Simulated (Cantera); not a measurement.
Cantera run:

```python
import numpy as np
import cantera as ct

gas_names = """
    Pb I2
""".split()
cond_names = """
    PbI2(s) PbI2(L)
""".split()


# ... load() reads the species with a 1 bar reference pressure and builds the phases ...
species = {s.name: s for s in load("nasa_gas.yaml", gas_names) + load("nasa_condensed.yaml", cond_names)}
# Each term lists the table entries of one substance; the one whose range holds T is used.
reactions = {
    'PbI2 = Pb(g) + I2(g)':
        [(-1, ['PbI2(s)', 'PbI2(L)']), (1, ['Pb']), (1, ['I2'])],
}


def pick(names, T):
    return next(species[n] for n in names if species[n].thermo.min_temp <= T <= species[n].thermo.max_temp)


results = []
for label, terms in reactions.items():
    print(label)
    print("     T/K   dH/kJ  dS/(J/K)   dG/kJ   log10 K")
    for T in [448, 548, 648, 748, 848, 948, 1048, 1148, 1248, 1348]:
        used = [(nu, pick(names, T)) for nu, names in terms]
        dH = sum(nu * s.thermo.h(T) for nu, s in used) / 1e6
        dS = sum(nu * s.thermo.s(T) for nu, s in used) / 1e3
        dG = dH - T * dS / 1e3
        logK = -dG * 1e6 / (ct.gas_constant * T * np.log(10))
        results.append((label, T, dH, dS, dG, logK, [s.name for _, s in used]))
        print(f"{T:8g} {dH:8.1f} {dS:8.1f} {dG:8.1f} {logK:8.2f}")
```

Output:

```
PbI2 = Pb(g) + I2(g)
     T/K   dH/kJ  dS/(J/K)   dG/kJ   log10 K
     448    429.9    252.9    316.7   -36.92
     548    427.7    248.4    291.6   -27.79
     648    425.2    244.2    267.0   -21.52
     748    397.5    203.8    245.1   -17.11
     848    392.5    197.5    225.0   -13.86
     948    387.5    192.0    205.5   -11.32
    1048    382.6    187.0    186.6    -9.30
    1148    377.6    182.5    168.1    -7.65
    1248    372.7    178.4    150.1    -6.28
    1348    367.8    174.6    132.4    -5.13
```

Cantera with NASA thermochemical tables; ideal gases at 1 bar, condensed phases pure. Condensed species are held in their standard states even where they would react or evaporate.
